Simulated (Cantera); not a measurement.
**Ignition delay**

Mixture: 4.16 % C2H4, 20.1 % O2, 75.7 % N2, equivalence ratio 0.62, at 7500 Torr, adiabatic and at constant pressure. Ignition delay is the time to a rise of 400 K.

Model: GRI-Mech 3.0 (53 species, 325 reactions), integrated in Cantera. GRI-Mech 3.0 was tuned for natural gas; its chemistry of ethylene as a main component is partial and can be far from experiment.

| T0 (K) | delay (ms) |
|---|---|
| 1200 | 0.954 |
| 1300 | 0.102 |
| 1400 | 0.0172 |
| 1500 | 0.00661 |
| 1600 | 0.00370 |
| 1700 | 0.00242 |

```
Item                                                     Value
--------------------------------------------------  ----------
apparent activation energy between 1500 and 1700 K  110 kJ/mol
```
